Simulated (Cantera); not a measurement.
Source: NASA polynomial tables (part measured, part estimated), evaluated in Cantera. Values are per mole of reaction as written; species without (g) are pure solids or liquids, kept so even where they would boil at 1 bar.

CrN + CrO3(g) → O3(g) + Cr2N, with ΔH° = 426.4 kJ and ΔS° = 0.5 J/K at 300 K.

### Question
How far is the shortcut ΔG° ≈ ΔH°(300 K) − T·ΔS°(300 K) from the full temperature-dependent value at 1275, 1325, 1375, 1425, 1475, 1525 K?

### Answer
```json
[
 {"T (K)": "1275", "shortcut (kJ)": "425.8", "full (kJ)": "420.7", "difference (kJ)": "5.1", "difference in log10 K": "-0.21"},
 {"T (K)": "1325", "shortcut (kJ)": "425.8", "full (kJ)": "420.0", "difference (kJ)": "5.7", "difference in log10 K": "-0.23"},
 {"T (K)": "1375", "shortcut (kJ)": "425.7", "full (kJ)": "419.4", "difference (kJ)": "6.4", "difference in log10 K": "-0.24"},
 {"T (K)": "1425", "shortcut (kJ)": "425.7", "full (kJ)": "418.6", "difference (kJ)": "7.1", "difference in log10 K": "-0.26"},
 {"T (K)": "1475", "shortcut (kJ)": "425.7", "full (kJ)": "417.9", "difference (kJ)": "7.8", "difference in log10 K": "-0.28"},
 {"T (K)": "1525", "shortcut (kJ)": "425.7", "full (kJ)": "417.1", "difference (kJ)": "8.6", "difference in log10 K": "-0.29"}
]
```
The shortcut ignores the heat-capacity change of the reaction.
